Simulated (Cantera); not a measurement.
Source: NASA polynomial tables (part measured, part estimated), evaluated in Cantera. Values are per mole of reaction as written; species without (g) are pure solids or liquids, kept so even where they would boil at 1 bar.

2 NO2(g) + 2 Al → N2O(g) + Al2O3, with ΔH° = -1662.5 kJ and ΔS° = -266.0 J/K at 300 K.

How far is the shortcut ΔG° ≈ ΔH°(300 K) − T·ΔS°(300 K) from the full temperature-dependent value at 1125, 1275, 1425, 1575, 1725 K?


```json
[
 {"T (K)": "1125", "shortcut (kJ)": "-1363.3", "full (kJ)": "-1363.6", "difference (kJ)": "0.3", "difference in log10 K": "-0.02", "condensed phases": "Al(l), Al2O3(s)"},
 {"T (K)": "1275", "shortcut (kJ)": "-1323.4", "full (kJ)": "-1322.0", "difference (kJ)": "-1.3", "difference in log10 K": "0.06", "condensed phases": "Al(l), Al2O3(s)"},
 {"T (K)": "1425", "shortcut (kJ)": "-1283.5", "full (kJ)": "-1280.7", "difference (kJ)": "-2.8", "difference in log10 K": "0.10", "condensed phases": "Al(l), Al2O3(s)"},
 {"T (K)": "1575", "shortcut (kJ)": "-1243.6", "full (kJ)": "-1239.6", "difference (kJ)": "-4.0", "difference in log10 K": "0.13", "condensed phases": "Al(l), Al2O3(s)"},
 {"T (K)": "1725", "shortcut (kJ)": "-1203.7", "full (kJ)": "-1198.7", "difference (kJ)": "-5.0", "difference in log10 K": "0.15", "condensed phases": "Al(l), Al2O3(s)"}
]
```
The shortcut ignores heat capacities and the phase changes listed.
